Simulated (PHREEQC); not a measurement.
PHREEQC input (ion-association model, phreeqc.dat):

```
SOLUTION 1
  temp 75
  units mmol/kgw
  pH 7 charge
  N(5) 2.2
  Pb 1.1
  Cl 24.07
  Li 0.07
  K 24
END
```

Output (species under 1e-10 mol/kgw left out):

```
Initial solution 1.

-----------------------------Solution composition------------------------------

	Elements           Molality       Moles

	Cl                2.407e-02   2.407e-02
	K                 2.400e-02   2.400e-02
	Li                7.000e-05   7.000e-05
	N(5)              2.200e-03   2.200e-03
	Pb                1.100e-03   1.100e-03

----------------------------Description of solution----------------------------

                                       pH  =   5.652      Charge balance
                                       pe  =   4.000
    Specific Conductance (µS/cm,  75°C)  = 7908
                        Density (g/cm³)  =   0.97625
                               Volume (L)  =   1.02654
                        Activity of water  =   0.999
                 Ionic strength (mol/kgw)  =   2.608e-02
                       Mass of water (kg)  =   1.000e+00
                 Total alkalinity (eq/kg)  =   3.721e-16
                       Temperature (°C)  =  75.00
                  Electrical balance (eq)  =   1.842e-13
 Percent error, 100*(Cat-|An|)/(Cat+|An|)  =   0.00
                               Iterations  =   7
                                  Total H  = 1.110124e+02
                                  Total O  = 5.551282e+01

----------------------------Distribution of species----------------------------

                                               Log       Log       Log    mole V
   Species          Molality    Activity  Molality  Activity     Gamma  cm³/mol

   H+              2.567e-06   2.230e-06    -5.591    -5.652    -0.061      0.00
   OH-             1.097e-07   9.197e-08    -6.960    -7.036    -0.077     -4.21
   H2O             5.551e+01   9.991e-01     1.744    -0.000     0.000     18.48
Cl            2.407e-02
   Cl-             2.343e-02   1.968e-02    -1.630    -1.706    -0.076     17.76
   PbCl+           6.235e-04   5.257e-04    -3.205    -3.279    -0.074      9.08
   PbCl2           7.326e-06   7.370e-06    -5.135    -5.133     0.003     37.36
   PbCl3-          1.780e-07   1.501e-07    -6.750    -6.824    -0.074     69.11
   PbCl4-2         3.890e-09   1.966e-09    -8.410    -8.706    -0.296    105.00
K             2.400e-02
   K+              2.400e-02   2.014e-02    -1.620    -1.696    -0.076     10.05
Li            7.000e-05
   Li+             7.000e-05   5.976e-05    -4.155    -4.224    -0.069     -2.32
N(5)          2.200e-03
   NO3-            2.193e-03   1.831e-03    -2.659    -2.737    -0.078     32.18
   PbNO3+          7.451e-06   6.283e-06    -5.128    -5.202    -0.074     (0)
Pb            1.100e-03
   PbCl+           6.235e-04   5.257e-04    -3.205    -3.279    -0.074      9.08
   Pb+2            4.591e-04   2.320e-04    -3.338    -3.634    -0.296    -16.04
   PbNO3+          7.451e-06   6.283e-06    -5.128    -5.202    -0.074     (0)
   PbCl2           7.326e-06   7.370e-06    -5.135    -5.133     0.003     37.36
   PbOH+           2.404e-06   2.027e-06    -5.619    -5.693    -0.074     (0)
   PbCl3-          1.780e-07   1.501e-07    -6.750    -6.824    -0.074     69.11
   Pb2OH+3         4.889e-08   1.053e-08    -7.311    -7.978    -0.667     (0)
   PbCl4-2         3.890e-09   1.966e-09    -8.410    -8.706    -0.296    105.00
   Pb3(OH)4+2      8.093e-10   4.091e-10    -9.092    -9.388    -0.296     (0)
   Pb(OH)2         3.513e-10   3.534e-10    -9.454    -9.452     0.003     (0)

------------------------------Saturation indices-------------------------------

  Phase               SI** log IAP   log K(348 K,   1 atm)

  H2(g)           -19.51    -22.64   -3.13  H2
  H2O(g)           -0.42     -0.00    0.42  H2O
  O2(g)           -30.19    -33.28   -3.10  O2
  Pb(OH)2           0.99      7.67    6.68  Pb(OH)2
  Sylvite          -4.52     -3.40    1.11  KCl

**For a gas, SI = log10(fugacity). Fugacity = pressure * phi / 1 atm.
  For ideal gases, phi = 1.
```

No solid was allowed to form. Examples of supersaturated solids here: Pb(OH)2. Others may be too. Constants without temperature data keep their 25 °C values here. Rows of some solids may be left out of the saturation table. The pe isn't typed and stays at its default of 4, so the indices of metals, sulfur and redox gases mean little. Solids whose constants lack an enthalpy keep their 25 °C log K in the table.
